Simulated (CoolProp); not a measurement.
A single-stage vapour-compression cycle with the fluid: evaporating at 296.15 K (dew point), condensing at 342.15 K (bubble point), superheat 2 K, subcooling 2 K, compressor efficiency 0.75, no pressure losses. The same conditions are run with several fluids, on thermodynamics alone (safety and materials aside).

Computed with CoolProp (reference Helmholtz-energy equation of state of each fluid (trans-2-butene: Lemmon 2005; R115: Lemmon 2016; CF3OCH3 (HFE-143m): Akasaka 2012; R123: Younglove 1994; R134a: Tillner-Roth 1994; R245fa: Akasaka 2015)).

| fluid | cooling COP | pressure ratio | discharge temperature (K) | refrigerating effect (kJ/kg) | volumetric capacity (kJ/m³) |
|---|---|---|---|---|---|
| trans-2-butene | 3.96 | 3.52 | 350.3 | 279 | 1490 |
| R115 | 2.57 | 2.91 | 345.6 | ___ | 2850 |
| CF3OCH3 (HFE-143m) | ___ | 3.23 | 350.4 | ___ | 2880 |
| R123 | 4.04 | 4.33 | 349.2 | 128 | ___ |
| R134a | ___ | 3.30 | 354.5 | 114 | 3440 |
| R245fa | 3.87 | 4.30 | 344.9 | 134 | 1050 |

Problem. What belongs in the gaps?

Solution. 
- R115, refrigerating effect (kJ/kg): 43.2
- CF3OCH3 (HFE-143m), cooling COP: 3.47
- CF3OCH3 (HFE-143m), refrigerating effect (kJ/kg): 113
- R123, volumetric capacity (kJ/m³): 693
- R134a, cooling COP: 3.48
